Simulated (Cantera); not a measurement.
An adiabatic, constant-pressure homogeneous reactor starts with C₂H₄ : O₂ : N₂ = 1 : 1.88 : 7.05 (molar parts), at 975 K and 250000 Pa.

Model: GRI-Mech 3.0 (53 species, 325 reactions), integrated in Cantera. GRI-Mech 3.0 was tuned for natural gas; its chemistry of ethylene as a main component is partial and can be far from experiment. Below about 1000 K GRI-Mech 3.0 lacks low-temperature oxidation paths.

Predict: time of steepest temperature rise; temperature at 3.00 s; equilibrium temperature; x(O₂) at 3.00 s; x(N₂O) at 3.00 s; x(HCN) at 3.00 s; x(OH) at 3.00 s.


```json
{
 "time_of_steepest_temperature_rise": "0.351 s",
 "temperature at 3.00 s": "2611 K",
 "equilibrium_temperature": "2611 K",
 "x(O₂) at 3.00 s": "0.000141 (gas-phase equilibrium 0.000141)",
 "x(N₂O) at 3.00 s": "5.10e-8 (gas-phase equilibrium 5.10e-8)",
 "x(HCN) at 3.00 s": "7.65e-8 (gas-phase equilibrium 7.65e-8)",
 "x(OH) at 3.00 s": "0.00277 (gas-phase equilibrium 0.00277)"
}
```
